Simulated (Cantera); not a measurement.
Input: 1 mol SiC, 4.4 mol N2, 0.0048 mol CO2, at 1.10 mbar.

Equilibrium computed with Cantera from the NASA thermochemical tables; the gas is ideal and each condensed phase is pure. Candidate condensed phases: C, Si, SiC, SiO2, Si2N2O, Si3N4; 34 gas species. Equilibrium is a limit: real reactors are often held back by kinetics, nucleation or transport.

**Question.** Which condensed phases are stable at each of these points (T (K)): 1523, 1573, 1623, 1673, 1723, 1773, 1823, 1873, 1923, 1973, 2023, 2073, 2123, 2173?

**Answer.** 
```
T (K)      condensed phases  Si condensed (%)
-----  --------------------  ----------------
1523                 SiC(s)              99.8
1573                 SiC(s)              99.8
1623                 SiC(s)              99.8
1673                 SiC(s)              99.7
1723                 SiC(s)              99.7
1773                 SiC(s)              99.7
1823                 SiC(s)              99.6
1873                 SiC(s)              99.6
1923                 SiC(s)              99.5
1973   C(graphite) + SiC(s)              99.3
2023   C(graphite) + SiC(s)              98.5
2073   C(graphite) + SiC(s)              96.7
2123   C(graphite) + SiC(s)              93.2
2173   C(graphite) + SiC(s)              86.1
```

From 1523 K to 1923 K the condensed part is SiC(s). From 1973 K to 2173 K the condensed part is C(graphite) + SiC(s).
